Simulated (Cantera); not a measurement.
Cantera run, input and output.

```python
import numpy as np
import cantera as ct

gas = ct.Solution("gri30.yaml")
gas.TPX = 300, 200000, {'C2H4': 1, 'O2': 5.26, 'N2': 27}
inlet = ct.Reservoir(gas, clone=True)
gas.equilibrate("HP")  # start burning
reactor = ct.IdealGasConstPressureReactor(gas, energy="on", clone=False)
exhaust = ct.Reservoir(gas, clone=True)
tau = [0.024, 0.011, 0.0051, 0.0024, 0.0011, 0.00051, 0.00023, 0.00011, 5e-05][0]
for a, b in ((inlet, reactor), (reactor, exhaust)):
    ct.MassFlowController(a, b, mdot=lambda t: reactor.mass / tau)
net = ct.ReactorNet([reactor])
show = ['C2H4', 'O2', 'CO2', 'NO', 'CH2']

rows = []
print(f"{'tau/s':>10s}{'T/K':>9s}" + "".join(f"{s:>11s}" for s in show))
for tau in [0.024, 0.011, 0.0051, 0.0024, 0.0011, 0.00051, 0.00023, 0.00011, 5e-05]:
    net.initial_time = 0.0
    net.advance(30 * tau)
    before = gas.X
    net.advance(40 * tau)
    drift = np.max(np.abs(gas.X - before) / (gas.X + 1e-9))
    rows.append([gas.T, *gas[show].X, drift])
    print(f"{tau:10.3e}{gas.T:9.1f}" + "".join(f"{x:11.3e}" for x in gas[show].X))
```

Output:

```
     tau/s      T/K       C2H4         O2        CO2         NO        CH2
 2.400e-02   1467.6  2.898e-05  6.845e-02  5.888e-02  2.516e-06  2.224e-08
 1.100e-02   1459.4  4.513e-05  6.885e-02  5.801e-02  1.915e-06  4.959e-08
 5.100e-03   1445.7  7.123e-05  6.956e-02  5.653e-02  1.459e-06  1.082e-07
 2.400e-03   1422.6  1.180e-04  7.085e-02  5.395e-02  1.112e-06  2.302e-07
 1.100e-03   1375.1  2.423e-04  7.376e-02  4.850e-02  6.763e-07  4.930e-07
 5.100e-04    300.0  3.007e-02  1.581e-01 -2.895e-16 -3.530e-23  1.369e-33
 2.300e-04    300.0  3.007e-02  1.581e-01 -8.009e-20 -9.768e-27  6.726e-36
 1.100e-04    300.0  3.007e-02  1.581e-01 -5.059e-21 -6.170e-28  6.459e-38
 5.000e-05    300.0  3.007e-02  1.581e-01 -3.196e-22 -3.898e-29  6.604e-39
```

Detailed kinetics in Cantera: GRI-Mech 3.0 (53 species, 325 reactions). GRI-Mech 3.0 was tuned for natural gas; its chemistry of ethylene as a main component is partial and can be far from experiment.
